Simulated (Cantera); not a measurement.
Stirred combustor or abatement burner

A perfectly stirred reactor is fed with CH4 : O2 : N2 = 1 : 3.39 : 12.7 (molar parts), at 10.0 bar; it is adiabatic with a 598 K inlet, and is followed from long to short residence time, starting on the burning branch (τ in s: 0.15, 0.046, 0.013, 0.0039, 0.0012, 0.00034, 0.0001, 3e-05, 8.7e-06).

Cantera simulation using GRI-Mech 3.0 (53 species, 325 reactions); the numbers are that mechanism's predictions, not measurements.

```csv
τ (s),T (K),x CH4,x O2,x NO,x N2O,x H2O2,x CH2CO,x C2H
0.15,1887,1.66e-6,0.0812,9.62e-5,6.20e-7,1.38e-7,5.94e-11,<1e-12
0.046,1886,5.00e-6,0.0812,3.68e-5,7.06e-7,1.53e-7,4.98e-10,<1e-12
0.013,1885,1.46e-5,0.0813,1.70e-5,9.58e-7,1.95e-7,4.01e-9,3.89e-12
0.0039,1880,3.64e-5,0.0815,1.11e-5,1.47e-6,2.87e-7,2.24e-8,1.99e-11
0.0012,1871,8.56e-5,0.0819,8.85e-6,2.19e-6,4.57e-7,1.01e-7,7.60e-11
0.00034,1847,0.000222,0.0832,6.55e-6,2.62e-6,7.87e-7,4.88e-7,2.65e-10
0.00010,1772,0.000817,0.0884,2.72e-6,1.92e-6,1.58e-6,4.15e-6,9.50e-10
3.0e-5,598,0.0585,0.198,<1e-12,<1e-12,<1e-12,<1e-12,<1e-12
8.7e-6,598,0.0585,0.198,<1e-12,<1e-12,<1e-12,<1e-12,<1e-12
```
x: mole fraction; the columns are a selection and need not sum to one.
